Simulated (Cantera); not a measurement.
Charge: 1 mol FeS, a varied amount of H₂, held at 1 atm.

Points: T (K) = 700, 800, 900, 1000, 1100, 1200, 1300, 1400, 1500, 1600, 1700, 1800; n(H2) (mol) = 1.5, 5.6, 9.7, 14, 18, 22, 26, 30.

Cantera's Mixture.equilibrate('TP', solver="vcs", rtol=1e-11, max_steps=5000) on the NASA tables stopped like this:

```
ERROR: FAILURE its = 5001!

*******************************************************************************
CanteraError thrown by MultiPhase::equilibrate:
VCS solver failed. Return code: -1
*******************************************************************************
```

Question: What got this run through?

Answer: One answer among several that fit: The failure is numerical, not chemical. The same input converged with solver="gibbs", rtol=1e-10, max_steps=50000, and the result passed a check of the equilibrium conditions:
```
    700        1.5  Fe(a) + FeS(c)
    700        5.6  Fe(a) + FeS(c)
    700        9.7  Fe(a) + FeS(c)
    700         14  Fe(a) + FeS(c)
    700         18  Fe(a) + FeS(c)
    700         22  Fe(a) + FeS(c)
    700         26  Fe(a) + FeS(c)
    700         30  Fe(a) + FeS(c)
    800        1.5  Fe(a) + FeS(c)
    800        5.6  Fe(a) + FeS(c)
    800        9.7  Fe(a) + FeS(c)
    800         14  Fe(a) + FeS(c)
    800         18  Fe(a) + FeS(c)
    800         22  Fe(a) + FeS(c)
    800         26  Fe(a) + FeS(c)
    800         30  Fe(a) + FeS(c)
    900        1.5  Fe(a) + FeS(c)
    900        5.6  Fe(a) + FeS(c)
    900        9.7  Fe(a) + FeS(c)
    900         14  Fe(a) + FeS(c)
    900         18  Fe(a) + FeS(c)
    900         22  Fe(a) + FeS(c)
    900         26  Fe(a) + FeS(c)
    900         30  Fe(a) + FeS(c)
   1000        1.5  Fe(a) + FeS(c)
   1000        5.6  Fe(a) + FeS(c)
   1000        9.7  Fe(a) + FeS(c)
   1000         14  Fe(a) + FeS(c)
   1000         18  Fe(a) + FeS(c)
   1000         22  Fe(a) + FeS(c)
   1000         26  Fe(a) + FeS(c)
   1000         30  Fe(a) + FeS(c)
   1100        1.5  Fe(a) + FeS(c)
   1100        5.6  Fe(a) + FeS(c)
   1100        9.7  Fe(a) + FeS(c)
   1100         14  Fe(a) + FeS(c)
   1100         18  Fe(a) + FeS(c)
   1100         22  Fe(a) + FeS(c)
   1100         26  Fe(a) + FeS(c)
   1100         30  Fe(a) + FeS(c)
   1200        1.5  Fe(c) + FeS(c)
   1200        5.6  Fe(c) + FeS(c)
   1200        9.7  Fe(c) + FeS(c)
   1200         14  Fe(c) + FeS(c)
   1200         18  Fe(c) + FeS(c)
   1200         22  Fe(c) + FeS(c)
   1200         26  Fe(c) + FeS(c)
   1200         30  Fe(c) + FeS(c)
   1300        1.5  Fe(c) + FeS(c)
   1300        5.6  Fe(c) + FeS(c)
   1300        9.7  Fe(c) + FeS(c)
   1300         14  Fe(c) + FeS(c)
   1300         18  Fe(c) + FeS(c)
   1300         22  Fe(c) + FeS(c)
   1300         26  Fe(c) + FeS(c)
   1300         30  Fe(c) + FeS(c)
   1400        1.5  Fe(c) + FeS(c)
   1400        5.6  Fe(c) + FeS(c)
   1400        9.7  Fe(c) + FeS(c)
   1400         14  Fe(c) + FeS(c)
   1400         18  Fe(c) + FeS(c)
   1400         22  Fe(c) + FeS(c)
   1400         26  Fe(c) + FeS(c)
   1400         30  Fe(c) + FeS(c)
   1500        1.5  Fe(c) + FeS(L)
   1500        5.6  Fe(c) + FeS(L)
   1500        9.7  Fe(c) + FeS(L)
   1500         14  Fe(c) + FeS(L)
   1500         18  Fe(c) + FeS(L)
   1500         22  Fe(c) + FeS(L)
   1500         26  Fe(c) + FeS(L)
   1500         30  Fe(c) + FeS(L)
   1600        1.5  Fe(c) + FeS(L)
   1600        5.6  Fe(c) + FeS(L)
   1600        9.7  Fe(c) + FeS(L)
   1600         14  Fe(c) + FeS(L)
   1600         18  Fe(c) + FeS(L)
   1600         22  Fe(c) + FeS(L)
   1600         26  Fe(c) + FeS(L)
   1600         30  Fe(c) + FeS(L)
   1700        1.5  Fe(d) + FeS(L)
   1700        5.6  Fe(d) + FeS(L)
   1700        9.7  Fe(d) + FeS(L)
   1700         14  Fe(d) + FeS(L)
   1700         18  Fe(d) + FeS(L)
   1700         22  Fe(d) + FeS(L)
   1700         26  Fe(d) + FeS(L)
   1700         30  Fe(d) + FeS(L)
   1800        1.5  Fe(d) + FeS(L)
   1800        5.6  Fe(d) + FeS(L)
   1800        9.7  Fe(d) + FeS(L)
   1800         14  Fe(d) + FeS(L)
   1800         18  Fe(d) + FeS(L)
   1800         22  Fe(d) + FeS(L)
   1800         26  Fe(d) + FeS(L)
   1800         30  Fe(d) + FeS(L)
```

The gas is ideal and each condensed phase is pure. Metal and sulfide melt together well below either melting point, which pure phases cannot show. Mutual solubility and eutectic melting of coexisting phases are not modelled. FeS: taken at fixed stoichiometry.
